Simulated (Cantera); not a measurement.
Input: 1 mol CHF3, 1.7 mol F2, 2.4 mol H2, equilibrated at 2025 °C and 750 Torr.

Cantera equilibrium calculation (NASA polynomials, part measured and part estimated; ideal gas, pure solids and liquids). Candidate condensed phases: C, C6H6, C7H8, C8H18; 95 gas species. Gases not in the tables: C2F6 and larger saturated fluorocarbons. Equilibrium is a limit: real reactors are often held back by kinetics, nucleation or transport.

Base state: HF 0.965, CF4 0.0170, CF2 0.0123, F 0.00484, CF3 0.000784, CF 8.00e-5, H 2.16e-5, CHF3 1.90e-5 (mole fractions); condensed: C(graphite).

Problem. What changes in the equilibrium state with this change: CHF3 replaced by CH3F?

Solution. 
```csv
species,before,after
HF,0.965,0.719
H2,5.08e-6,0.274
H,2.16e-5,0.00502
CF4,0.0170,<1e-9
CF2,0.0123,1.27e-7
CF3,0.000784,<1e-9
C2H2 (acetylene),2.17e-8,0.00117
"C(graphite), mol",0.819,0.985
```

Problem. What changes in the equilibrium state with this change: temperature from 2025 °C to 2702 °C?

Solution. 
```tsv
species	before	after
HF	0.965	0.919
F	0.00484	0.0530
CF2	0.0123	0.0192
CF4	0.0170	6.61e-5
C2	1.43e-9	2.41e-5
C3	1.61e-8	0.000238
C2H	4.15e-9	2.10e-5
C	8.10e-9	3.99e-5
C(graphite), mol	0.819	0.835
```

Problem. What changes in the equilibrium state with this change: temperature from 2025 °C to 677 °C?

Solution. 
```tsv
species	before	after
HF	0.965	0.975
CF4	0.0170	0.0252
H2F2	6.11e-6	4.50e-5
CF2	0.0123	<1e-9
F	0.00484	<1e-9
CF3	0.000784	<1e-9
CF	8.00e-5	<1e-9
H	2.16e-5	<1e-9
CHF3	1.90e-5	9.39e-7
C(graphite), mol	0.819	0.850
```
